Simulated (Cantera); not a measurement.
Input: 1 mol C₂H₆, 0.54 mol O₂, 38 mol H₂, equilibrated at 2300 °C and 1.10 bar.

Method: chemical equilibrium by Gibbs-energy minimisation in Cantera with the NASA 1993 tables (ideal gas, pure condensed phases). Equilibrium is a limit: real reactors are often held back by kinetics, nucleation or transport.

```tsv
species	before	after
H₂	0.932	0.911
CO	0.0253	0.0475
H	0.0316	0.0313
C₂H₂ (acetylene)	0.0105	0.0103
CH₄	0.000113	0.000107
CH₃	6.75e-5	6.51e-5
C₂H₂ (vinylidene)	1.04e-5	1.02e-5
C₄H₂	4.91e-5	4.80e-5
C₂H	2.98e-5	2.94e-5
```
Gas species are given as mole fractions.

**Question.** What was changed between the two runs?
A) pressure from 1.10 bar to 15.0 Pa
B) O₂ from 0.54 to 0.066 mol
C) pressure from 1.10 bar to 5.70 bar
D) C₂H₆ replaced by acetone

**Answer.** D, C₂H₆ replaced by acetone. The feed counts by its element totals alone
